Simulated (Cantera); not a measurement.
Mixture: C₂H₄ : O₂ : N₂ = 1 : 2 : 7.52 (molar parts), at 6.30 bar, adiabatic and at constant volume. Ignition delay is the time to a rise of 400 K.

Model: GRI-Mech 3.0 (53 species, 325 reactions), integrated in Cantera. GRI-Mech 3.0 was tuned for natural gas; its chemistry of ethylene as a main component is partial and can be far from experiment.

### Question
What does this change do: N2 7.52 to 5.9 parts?

### Answer
| quantity | before | after |
|---|---|---|
| delay at 1048 K | 40.0 ms | 33.0 ms |
| delay at 1148 K | 3.43 ms | 3.03 ms |
| delay at 1248 K | 0.257 ms | 0.236 ms |
| delay at 1348 K | 32.7 µs | 30.9 µs |
| apparent activation energy between 1298 and 1398 K | 260 kJ/mol | 260 kJ/mol |
